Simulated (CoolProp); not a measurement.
A simple Rankine cycle with isopentane: condensing at 327.15 K, boiler at 0.6 MPa, turbine inlet 379.8 K, turbine efficiency 0.65, pump efficiency 0.7, no recuperator. Each further row changes one setting.

Model: reference Helmholtz-energy equation of state, Lemmon 2006, in CoolProp. It is a short technical equation, of lower accuracy than the large ones.

```
case                             thermal efficiency (%)  net work (kJ/kg)  heat in (kJ/kg)  turbine exit temperature (K)  volume ratio over the turbine
-------------------------------  ----------------------  ----------------  ---------------  ----------------------------  -----------------------------
as stated                                           5.6              23.1              412                         362.0                           2.69
turbine inlet 399.8 K                               5.4              24.8              457                           ___                           2.66
condensing temperature 319.15 K                     ___              28.8              ___                           ___                           3.41
boiler pressure 0.42 MPa                            ___               ___              ___                         369.3                           1.84
turbine efficiency 0.55                             4.7               ___              412                         363.9                           2.71
```

Task: Fill in the missing entries.

Result: 
- turbine inlet 399.8 K, turbine exit temperature (K): 382.8
- condensing temperature 319.15 K, thermal efficiency (%): 6.7
- condensing temperature 319.15 K, heat in (kJ/kg): 432
- condensing temperature 319.15 K, turbine exit temperature (K): 358.2
- boiler pressure 0.42 MPa, thermal efficiency (%): 3.6
- boiler pressure 0.42 MPa, net work (kJ/kg): 15.1
- boiler pressure 0.42 MPa, heat in (kJ/kg): 419
- turbine efficiency 0.55, net work (kJ/kg): 19.4
